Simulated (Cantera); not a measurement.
An adiabatic, constant-pressure homogeneous reactor starts with C2H4 : O2 : N2 = 1 : 1.5 : 16.5 (molar parts), at 1173 K and 0.227 atm. Integrator tolerance rtol = 1e-08.

Cantera simulation using GRI-Mech 3.0 (53 species, 325 reactions); the numbers are that mechanism's predictions, not measurements. GRI-Mech 3.0 was tuned for natural gas; its chemistry of ethylene as a main component is partial and can be far from experiment.

```tsv
quantity	before	after
time of steepest temperature rise	1.64 ms	1.64 ms
temperature at 0.400 s	1887 K	2111 K
equilibrium temperature	1886 K	2111 K
x(C2H4) at 0.400 s	5.04e-8 (gas-phase equilibrium <1e-12)	<1e-12 (gas-phase equilibrium <1e-12)
x(O2) at 0.400 s	1.54e-8 (gas-phase equilibrium 2.12e-8)	3.71e-7 (gas-phase equilibrium 3.72e-7)
x(CH3) at 0.400 s	7.94e-6 (gas-phase equilibrium <1e-12)	<1e-12 (gas-phase equilibrium <1e-12)
x(HCN) at 0.400 s	6.02e-5 (gas-phase equilibrium 1.63e-8)	7.91e-8 (gas-phase equilibrium 2.88e-8)
x(H2O) at 0.400 s	0.0368 (gas-phase equilibrium 0.0365)	0.0376 (gas-phase equilibrium 0.0376)
x(H2) at 0.400 s	0.0603 (gas-phase equilibrium 0.0609)	0.0593 (gas-phase equilibrium 0.0592)
```

### Question
Which change was made?
(A) pressure from 0.227 atm to 14.8 atm
(B) N2 16.5 to 25 parts
(C) initial temperature 1173 to 1523 K
(D) constant volume in place of constant pressure

### Answer
D, constant volume in place of constant pressure
